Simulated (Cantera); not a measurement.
An adiabatic, constant-pressure homogeneous reactor starts with C2H4 : O2 : N2 = 1 : 2.5 : 9.4 (molar parts), equivalence ratio 1.2, at 1448 K and 101000 Pa. Integrator tolerance rtol = 1e-08.

Cantera simulation using GRI-Mech 3.0 (53 species, 325 reactions); the numbers are that mechanism's predictions, not measurements. GRI-Mech 3.0 was tuned for natural gas; its chemistry of ethylene as a main component is partial and can be far from experiment.

| quantity | before | after |
|---|---|---|
| time of steepest temperature rise | 42.0 µs | 38.6 µs |
| temperature at 2.00 s | 2837 K | 3032 K |
| equilibrium temperature | 2837 K | 3032 K |
| x(C2H4) at 2.00 s | <1e-12 (gas-phase equilibrium <1e-12) | <1e-12 (gas-phase equilibrium <1e-12) |
| x(O2) at 2.00 s | 0.0118 (gas-phase equilibrium 0.0118) | 0.0139 (gas-phase equilibrium 0.0139) |
| x(H2O) at 2.00 s | 0.103 (gas-phase equilibrium 0.103) | 0.0946 (gas-phase equilibrium 0.0946) |
| x(CO) at 2.00 s | 0.0887 (gas-phase equilibrium 0.0887) | 0.0958 (gas-phase equilibrium 0.0958) |
| x(NO) at 2.00 s | 0.00850 (gas-phase equilibrium 0.00850) | 0.0117 (gas-phase equilibrium 0.0117) |

Name the change that produced these shifts.
(A) N2 9.4 to 16 parts
(B) constant volume in place of constant pressure
(C) O2 2.5 to 1.1 parts
(D) initial temperature 1448 to 1800 K

B, constant volume in place of constant pressure
